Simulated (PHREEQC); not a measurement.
Part of a PHREEQC output (ion-association model, phreeqc.dat) (species under 1e-09 mol/kgw left out):

```
Initial solution 1.

-----------------------------Solution composition------------------------------

	Elements           Molality       Moles

	K                 3.720e-02   3.720e-02
	N(-3)             6.700e-03   6.700e-03
	P                 1.200e-02   1.200e-02
	S(6)              1.260e-02   1.260e-02

----------------------------Description of solution----------------------------

                                       pH  =   7.023      Charge balance
                                       pe  =   4.000
    Specific Conductance (µS/cm,  25°C)  = 4664
                        Density (g/cm³)  =   1.00007
                               Volume (L)  =   1.00387
                        Activity of water  =   0.999
                 Ionic strength (mol/kgw)  =   5.961e-02
                       Mass of water (kg)  =   1.000e+00
                 Total alkalinity (eq/kg)  =   6.700e-03
                       Temperature (°C)  =  25.00
                  Electrical balance (eq)  =   4.857e-17
 Percent error, 100*(Cat-|An|)/(Cat+|An|)  =   0.00
                               Iterations  =   7
                                  Total H  = 1.110565e+02
                                  Total O  = 5.560462e+01

----------------------------Distribution of species----------------------------

                                               Log       Log       Log    mole V
   Species          Molality    Activity  Molality  Activity     Gamma  cm³/mol

   OH-             1.333e-07   1.066e-07    -6.875    -6.972    -0.097     -3.84
   H+              1.120e-07   9.485e-08    -6.951    -7.023    -0.072      0.00
   H2O             5.551e+01   9.989e-01     1.744    -0.000     0.000     18.07
K             3.720e-02
   K+              3.581e-02   2.869e-02    -1.446    -1.542    -0.096      9.18
   KSO4-           1.191e-03   9.751e-04    -2.924    -3.011    -0.087     34.31
   KHPO4-          1.951e-04   1.598e-04    -3.710    -3.797    -0.087     38.38
N(-3)         6.700e-03
   NH4+            6.290e-03   4.954e-03    -2.201    -2.305    -0.104     18.13
   NH4SO4-         3.806e-04   3.087e-04    -3.420    -3.510    -0.091     37.96
   NH3             2.936e-05   2.976e-05    -4.532    -4.526     0.006     24.42
P             1.200e-02
   HPO4-2          6.475e-03   2.856e-03    -2.189    -2.544    -0.356      7.51
   H2PO4-          5.329e-03   4.363e-03    -2.273    -2.360    -0.087     33.47
   KHPO4-          1.951e-04   1.598e-04    -3.710    -3.797    -0.087     38.38
   PO4-3           9.576e-08   1.357e-08    -7.019    -7.867    -0.848    -21.49
   H3PO4           6.010e-08   6.093e-08    -7.221    -7.215     0.006     47.41
S(6)          1.260e-02
   SO4-2           1.103e-02   4.837e-03    -1.957    -2.315    -0.358     15.31
   KSO4-           1.191e-03   9.751e-04    -2.924    -3.011    -0.087     34.31
   NH4SO4-         3.806e-04   3.087e-04    -3.420    -3.510    -0.091     37.96
   HSO4-           5.500e-08   4.461e-08    -7.260    -7.351    -0.091     40.47

------------------------------Saturation indices-------------------------------

  Phase               SI** log IAP   log K(298 K,   1 atm)

  H2(g)           -22.09    -25.20   -3.10  H2
  H2O(g)           -1.50     -0.00    1.50  H2O
  NH3(g)           -6.32     -4.53    1.80  NH3
  O2(g)           -39.10    -41.99   -2.89  O2

**For a gas, SI = log10(fugacity). Fugacity = pressure * phi / 1 atm.
  For ideal gases, phi = 1.
```

### Question
What share of the K does its main species hold, and what mean charge does dissolved K carry?

### Answer
K+ holds 96 % of the K; over all its species the charge per K is 0.93.

No solid was allowed to form. Rows of some solids may be left out of the saturation table. The pe isn't typed and stays at its default of 4, so the indices of metals, sulfur and redox gases mean little.
